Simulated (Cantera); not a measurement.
Source: NASA polynomial tables (part measured, part estimated), evaluated in Cantera. Values are per mole of reaction as written; species without (g) are pure solids or liquids, kept so even where they would boil at 1 bar.

Task: Between 750 and 1000 K, where is each reaction favourable under standard conditions?
- CsOH = Cs + OH(g)
- 6 Cs(g) + O3(g) + 3 H2O(g) = 6 CsOH

Result: 
- CsOH = Cs + OH(g): ΔG° is 334 kJ at 750 K and 301 kJ at 1000 K; it stays positive (K < 1). ΔH° is 432 kJ and ΔS° 132 J/K at 1000 K.
- 6 Cs(g) + O3(g) + 3 H2O(g) = 6 CsOH: ΔG° is -1502 kJ at 750 K and -1271 kJ at 1000 K; it stays negative (K > 1). ΔH° is -2168 kJ and ΔS° -897 J/K at 1000 K.
